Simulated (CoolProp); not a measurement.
The fluid at 293.15 K and 0.021 MPa expands adiabatically to 0.0101 MPa with isentropic efficiency 0.8. The same conditions are run with several fluids, on thermodynamics alone (safety and materials aside).

The numbers come from the reference Helmholtz-energy equation of state of each fluid (R113: Marx 1992; fluorine: de Reuck 1990; R227EA: Lemmon 2016; CF3OCH3 (HFE-143m): Akasaka 2012; nitrous oxide: Lemmon 2006) in CoolProp.

Task: Rank R113, fluorine, R227EA, CF3OCH3 (HFE-143m), nitrous oxide by work (kJ/kg), highest first.

Result: fluorine (34.1), nitrous oxide (29.9), CF3OCH3 (HFE-143m) (13.7), R227EA (8.17), R113 (7.36)

```tsv
fluid	final temperature (K)	final density (kg/m³)
R113	281.2	0.814
fluorine	251.1	0.184
R227EA	282.5	0.733
CF3OCH3 (HFE-143m)	277.5	0.439
nitrous oxide	258.0	0.207
```
